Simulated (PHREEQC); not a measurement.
Part of a PHREEQC output (ion-association model, wateq4f.dat) (species under 1e-09 mol/kgw left out):

```
Initial solution 1.

-----------------------------Solution composition------------------------------

	Elements           Molality       Moles

	Cl                6.570e-03   6.570e-03
	Li                1.700e-04   1.700e-04
	N(-3)             7.500e-03   7.500e-03

----------------------------Description of solution----------------------------

                                       pH  =   8.219      Charge balance
                                       pe  =   4.000
                        Activity of water  =   1.000
                 Ionic strength (mol/kgw)  =   6.574e-03
                       Mass of water (kg)  =   1.000e+00
                 Total alkalinity (eq/kg)  =   1.100e-03
                       Temperature (°C)  =  35.00
                  Electrical balance (eq)  =  -3.641e-14
 Percent error, 100*(Cat-|An|)/(Cat+|An|)  =  -0.00
                               Iterations  =   8
                                  Total H  = 1.110413e+02
                                  Total O  = 5.550622e+01

----------------------------Distribution of species----------------------------

                                               Log       Log       Log    mole V
   Species          Molality    Activity  Molality  Activity     Gamma  cm³/mol

   OH-             3.716e-06   3.401e-06    -5.430    -5.468    -0.038     (0)
   H+              6.527e-09   6.036e-09    -8.185    -8.219    -0.034      0.00
   H2O             5.551e+01   9.998e-01     1.744    -0.000     0.000     18.12
Cl            6.570e-03
   Cl-             6.570e-03   6.014e-03    -2.182    -2.221    -0.038     (0)
Li            1.700e-04
   Li+             1.700e-04   1.564e-04    -3.770    -3.806    -0.036     (0)
N(-3)         7.500e-03
   NH4+            6.404e-03   5.868e-03    -2.194    -2.231    -0.038     (0)
   NH3             1.096e-03   1.096e-03    -2.960    -2.960     0.000     (0)

------------------------------Saturation indices-------------------------------

  Phase               SI** log IAP   log K(308 K,   1 atm)

  H2(g)           -24.44    -27.63   -3.19  H2
  H2O(g)           -1.26     -0.00    1.26  H2O
  NH3(g)           -4.54     -2.96    1.58  NH3
  O2(g)           -31.04    -34.00   -2.96  O2

**For a gas, SI = log10(fugacity). Fugacity = pressure * phi / 1 atm.
  For ideal gases, phi = 1.
```

Q: What share of the N does its main species hold, and what mean charge does dissolved N carry?

A: NH4+ holds 85 % of the N; over all its species the charge per N is 0.85.

This is a speciation only: nothing precipitates in the calculation. Rows of some solids may be left out of the saturation table. The pe isn't typed and stays at its default of 4, so the indices of metals, sulfur and redox gases mean little. Solids whose constants lack an enthalpy keep their 25 °C log K in the table.
